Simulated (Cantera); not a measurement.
What does this Cantera script print?

```python
import numpy as np
import cantera as ct

gas_names = """
    CL2 O3 HCL K
""".split()
cond_names = """
    KOH(a) KOH(b) KOH(L)
""".split()


# ... load() reads the species with a 1 bar reference pressure and builds the phases ...
species = {s.name: s for s in load("nasa_gas.yaml", gas_names) + load("nasa_condensed.yaml", cond_names)}
# Each term lists the table entries of one substance; the one whose range holds T is used.
reactions = {
    '3 Cl2(g) + 6 KOH = 2 O3(g) + 6 HCl(g) + 6 K(g)':
        [(-3, ['CL2']), (-6, ['KOH(a)', 'KOH(b)', 'KOH(L)']), (2, ['O3']), (6, ['HCL']), (6, ['K'])],
}


def pick(names, T):
    return next(species[n] for n in names if species[n].thermo.min_temp <= T <= species[n].thermo.max_temp)


results = []
for label, terms in reactions.items():
    print(label)
    print("     T/K   dH/kJ  dS/(J/K)   dG/kJ   log10 K")
    for T in [300, 975, 1000, 1025, 1050, 1075, 1100, 1125, 1150]:
        used = [(nu, pick(names, T)) for nu, names in terms]
        dH = sum(nu * s.thermo.h(T) for nu, s in used) / 1e6
        dS = sum(nu * s.thermo.s(T) for nu, s in used) / 1e3
        dG = dH - T * dS / 1e3
        logK = -dG * 1e6 / (ct.gas_constant * T * np.log(10))
        results.append((label, T, dH, dS, dG, logK, [s.name for _, s in used]))
        print(f"{T:8g} {dH:8.1f} {dS:8.1f} {dG:8.1f} {logK:8.2f}")
```

Result:

```
3 Cl2(g) + 6 KOH = 2 O3(g) + 6 HCl(g) + 6 K(g)
     T/K   dH/kJ  dS/(J/K)   dG/kJ   log10 K
     300   2811.9   1418.1   2386.5  -415.51
     975   2602.2   1067.0   1561.9   -83.68
    1000   2597.6   1062.3   1535.3   -80.19
    1025   2593.0   1057.8   1508.8   -76.89
    1050   2588.4   1053.3   1482.4   -73.74
    1075   2583.9   1049.1   1456.1   -70.75
    1100   2579.3   1044.9   1430.0   -67.90
    1125   2574.8   1040.8   1403.9   -65.18
    1150   2570.3   1036.8   1377.9   -62.59
```

Standard-state values (1 bar) from the NASA 1993 polynomials, evaluated with Cantera. Condensed species are held in their standard states even where they would react or evaporate.
